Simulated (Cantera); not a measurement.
Source: NASA polynomial tables (part measured, part estimated), evaluated in Cantera. Values are per mole of reaction as written; species without (g) are pure solids or liquids, kept so even where they would boil at 1 bar.

Q: Between 1098 and 1898 K, where is each reaction favourable under standard conditions?
- N2(g) + 2 BF3(g) → 2 NF3(g) + 2 B

A: 
- N2(g) + 2 BF3(g) → 2 NF3(g) + 2 B: ΔG° is 2182 kJ at 1098 K and 2290 kJ at 1898 K; it stays positive (K < 1). ΔH° is 2048 kJ and ΔS° -127 J/K at 1898 K.
